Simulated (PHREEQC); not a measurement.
PHREEQC input (ion-association model, phreeqc.dat):

```
SOLUTION 1
  temp 25
  units mmol/kgw
  pH 7 charge
  F 119
  Si 12
  S(6) 6.1
END
```

Output (species under 1e-12 mol/kgw left out):

```
Initial solution 1.

-----------------------------Solution composition------------------------------

	Elements           Molality       Moles

	F                 1.190e-01   1.190e-01
	S(6)              6.100e-03   6.100e-03
	Si                1.200e-02   1.200e-02

----------------------------Description of solution----------------------------

                                       pH  =   1.537      Charge balance
                                       pe  =   4.000
    Specific Conductance (µS/cm,  25°C)  = 10867
                        Density (g/cm³)  =   0.99903
                               Volume (L)  =   1.00424
                        Activity of water  =   0.998
                 Ionic strength (mol/kgw)  =   4.831e-02
                       Mass of water (kg)  =   1.000e+00
                 Total alkalinity (eq/kg)  =  -1.312e-01
                       Temperature (°C)  =  25.00
                  Electrical balance (eq)  =   3.453e-13
 Percent error, 100*(Cat-|An|)/(Cat+|An|)  =   0.00
                               Iterations  =   9
                                  Total H  = 1.110956e+02
                                  Total O  = 5.553062e+01

----------------------------Distribution of species----------------------------

                                               Log       Log       Log    mole V
   Species          Molality    Activity  Molality  Activity     Gamma  cm³/mol

   H+              3.396e-02   2.904e-02    -1.469    -1.537    -0.068      0.00
   H2O             5.551e+01   9.983e-01     1.744    -0.001     0.000     18.07
F             1.190e-01
   HF              4.526e-02   4.577e-02    -1.344    -1.339     0.005     12.50
   SiF6-2          1.200e-02   5.620e-03    -1.921    -2.250    -0.329     43.28
   F-              1.291e-03   1.051e-03    -2.889    -2.979    -0.089     -1.14
   HF2-            2.241e-04   1.845e-04    -3.649    -3.734    -0.085     22.24
S(6)          6.100e-03
   HSO4-           3.753e-03   3.090e-03    -2.426    -2.510    -0.085     40.45
   SO4-2           2.347e-03   1.094e-03    -2.630    -2.961    -0.331     15.22
Si            1.200e-02
   SiF6-2          1.200e-02   5.620e-03    -1.921    -2.250    -0.329     43.28
   H4SiO4          3.809e-09   3.852e-09    -8.419    -8.414     0.005     52.08

------------------------------Saturation indices-------------------------------

  Phase               SI** log IAP   log K(298 K,   1 atm)

  Chalcedony       -4.86     -8.41   -3.55  SiO2
  H2(g)           -11.12    -14.22   -3.10  H2
  H2O(g)           -1.50     -0.00    1.50  H2O
  O2(g)           -61.04    -63.93   -2.89  O2
  Quartz           -4.43     -8.41   -3.98  SiO2
  SiO2(a)          -5.70     -8.41   -2.71  SiO2

**For a gas, SI = log10(fugacity). Fugacity = pressure * phi / 1 atm.
  For ideal gases, phi = 1.
```

No solid was allowed to form. Complexes and solids missing from the database can't appear. SiF6-2 is the database's only silicon fluoride. Rows of some solids may be left out of the saturation table. The pe isn't typed and stays at its default of 4, so the indices of metals, sulfur and redox gases mean little. The printed conductance leaves out ions that have no diffusion coefficient in the database.
